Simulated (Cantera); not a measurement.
## Premixed flame

A freely propagating, adiabatic, planar premixed flame of 5.67 % C2H4, 20.0 % O2, 74.3 % N2, unburnt at 475 K and 0.217 atm; mixture-averaged transport, grid criteria slope 0.08 and curve 0.16, no radiation.

Cantera simulation using GRI-Mech 3.0 (53 species, 325 reactions); the numbers are that mechanism's predictions, not measurements. GRI-Mech 3.0 was tuned for natural gas; its chemistry of ethylene as a main component is partial and can be far from experiment. Burning velocities carry a grid error of a few per cent, more on coarse grids.

| z (mm) | T (K) | u (m/s) | x C2H4 | x O2 | x HO2 | x NO | x C2H6 | x N2O |
|---|---|---|---|---|---|---|---|---|
| -3.23 | 475 | 1.84 | 0.0567 | 0.200 | 3.34e-8 | <1e-8 | <1e-8 | <1e-8 |
| -2.15 | 475 | 1.84 | 0.0567 | 0.200 | 6.87e-7 | <1e-8 | 1.71e-8 | <1e-8 |
| -1.61 | 476 | 1.85 | 0.0566 | 0.200 | 4.62e-6 | <1e-8 | 1.69e-7 | <1e-8 |
| -1.08 | 486 | 1.89 | 0.0564 | 0.199 | 4.25e-5 | <1e-8 | 3.63e-6 | <1e-8 |
| -0.538 | 714 | 2.81 | 0.0490 | 0.182 | 0.000387 | 1.11e-7 | 0.000215 | <1e-8 |
| -0.269 | 1125 | 4.51 | 0.0305 | 0.146 | 0.000581 | 5.20e-7 | 0.000232 | <1e-8 |
| 0 | 1527 | 6.22 | 0.00898 | 0.103 | 0.000302 | 1.62e-6 | 3.24e-5 | <1e-8 |
| 0.269 | 1727 | 7.09 | 0.000911 | 0.0756 | 5.31e-5 | 3.42e-6 | 6.59e-7 | 1.86e-8 |
| 0.538 | 1777 | 7.29 | 3.73e-5 | 0.0628 | 6.97e-6 | 4.94e-6 | <1e-8 | 2.88e-8 |
| 1.08 | 1807 | 7.38 | 3.56e-8 | 0.0537 | 3.14e-6 | 6.67e-6 | <1e-8 | 3.68e-8 |
| 2.15 | 1844 | 7.49 | <1e-8 | 0.0485 | 2.71e-6 | 9.14e-6 | <1e-8 | 3.63e-8 |
| 4.30 | 1890 | 7.65 | <1e-8 | 0.0460 | 2.38e-6 | 1.39e-5 | <1e-8 | 3.65e-8 |
| 8.61 | 1954 | 7.87 | <1e-8 | 0.0446 | 2.03e-6 | 2.31e-5 | <1e-8 | 3.95e-8 |
x: mole fraction of selected species; z is measured from the peak of heat release.

```yaml
laminar_burning_velocity: 184 cm/s
thermal_thickness: 1.08 mm
peak x(HO2): 0.000581
peak x(C2H6): 0.000296
grid_points: 174
```
